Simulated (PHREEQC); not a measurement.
PHREEQC input (ion-association model, wateq4f.dat):

```
SOLUTION 1
  temp 69
  units mol/kgw
  pH 7 charge
  S(-2) 0.25
  Na 0.25
END
```

Output (species under 1e-08 mol/kgw left out):

```
Initial solution 1.

-----------------------------Solution composition------------------------------

	Elements           Molality       Moles

	Na                2.500e-01   2.500e-01
	S(-2)             2.500e-01   2.500e-01

----------------------------Description of solution----------------------------

                                       pH  =   8.823      Charge balance
                                       pe  =   4.000
                        Activity of water  =   0.991
                 Ionic strength (mol/kgw)  =   2.507e-01
                       Mass of water (kg)  =   1.000e+00
                 Total alkalinity (eq/kg)  =   2.500e-01
                       Temperature (°C)  =  69.00
                  Electrical balance (eq)  =   4.729e-13
 Percent error, 100*(Cat-|An|)/(Cat+|An|)  =   0.00
                               Iterations  =   7
                                  Total H  = 1.112627e+02
                                  Total O  = 5.550636e+01

----------------------------Distribution of species----------------------------

                                               Log       Log       Log    mole V
   Species          Molality    Activity  Molality  Activity     Gamma  cm³/mol

   OH-             1.452e-04   9.691e-05    -3.838    -4.014    -0.175     (0)
   H2O             5.551e+01   9.915e-01     1.744    -0.004     0.000     18.42
Na            2.500e-01
   Na+             2.500e-01   1.779e-01    -0.602    -0.750    -0.148     (0)
S(-2)         2.500e-01
   HS-             2.484e-01   1.658e-01    -0.605    -0.780    -0.175     (0)
   H2S             8.883e-04   9.411e-04    -3.051    -3.026     0.025     (0)
   S-2             7.431e-04   1.843e-04    -3.129    -3.735    -0.606     (0)

------------------------------Saturation indices-------------------------------

  Phase               SI** log IAP   log K(342 K,   1 atm)

  H2(g)           -25.65    -28.96   -3.32  H2
  H2O(g)           -0.52     -0.00    0.52  H2O
  H2S(g)           -1.60     -3.03   -1.43  H2S
  O2(g)           -19.00    -22.09   -3.09  O2
  Sulfur           18.55      4.27  -14.28  S

**For a gas, SI = log10(fugacity). Fugacity = pressure * phi / 1 atm.
  For ideal gases, phi = 1.
```

This is a speciation only: nothing precipitates in the calculation. Away from 25 °C the constants follow the database's enthalpies or fits; those with neither stay at their 25 °C values. The polysulfide entries of wateq4f.dat were taken out for this run. Rows of some solids may be left out of the saturation table. The pe isn't typed and stays at its default of 4, so the indices of metals, sulfur and redox gases mean little. Solids whose constants lack an enthalpy keep their 25 °C log K in the table.
